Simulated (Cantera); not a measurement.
A perfectly stirred reactor is fed with CH₄ : O₂ : N₂ = 0.0057 : 0.0025 : 1 (molar parts), equivalence ratio 4.6, at 6.40 bar; it is held at 1350 K, and followed from long to short residence time.

Cantera simulation using GRI-Mech 3.0 (53 species, 325 reactions); the numbers are that mechanism's predictions, not measurements.

x: mole fraction; the columns are a selection and need not sum to one.

| τ (s) | x CH₄ | x O₂ | x NO | x CH₂O | x H₂O₂ | x CH₂ | x NO₂ |
|---|---|---|---|---|---|---|---|
| 8.5 | 0.00277 | 0.000114 | 3.57e-10 | 7.04e-7 | 4.73e-11 | 2.01e-10 | 1.07e-12 |
| 4.2 | 0.00298 | 0.000202 | 4.40e-10 | 1.32e-6 | 8.03e-11 | 2.90e-10 | 2.17e-12 |
| 2.0 | 0.00318 | 0.000349 | 4.94e-10 | 2.44e-6 | 1.37e-10 | 3.94e-10 | 3.88e-12 |
| 1.0 | 0.00340 | 0.000561 | 4.99e-10 | 4.19e-6 | 2.21e-10 | 4.86e-10 | 5.83e-12 |
| 0.49 | 0.00369 | 0.000899 | 4.21e-10 | 7.13e-6 | 3.44e-10 | 5.39e-10 | 7.37e-12 |
| 0.24 | 0.00422 | 0.00146 | 2.07e-10 | 1.17e-5 | 4.59e-10 | 4.35e-10 | 5.75e-12 |
| 0.12 | 0.00512 | ___ | 1.60e-11 | ___ | 3.21e-10 | 1.10e-10 | <1e-12 |
| 0.058 | 0.00551 | 0.00242 | <1e-12 | 1.20e-5 | 1.73e-10 | 1.70e-11 | <1e-12 |
| 0.028 | 0.00561 | 0.00246 | <1e-12 | 7.40e-6 | 1.14e-10 | 5.11e-12 | <1e-12 |
| 0.014 | 0.00564 | 0.00247 | <1e-12 | 3.80e-6 | 8.46e-11 | 2.46e-12 | <1e-12 |
| 0.0068 | 0.00565 | 0.00248 | <1e-12 | ___ | 7.00e-11 | 1.43e-12 | <1e-12 |

Q: Some entries are withheld; supply them.

A: 
- 0.12, x O₂: 0.00219
- 0.12, x CH₂O: 1.50e-5
- 0.0068, x CH₂O: 1.68e-6
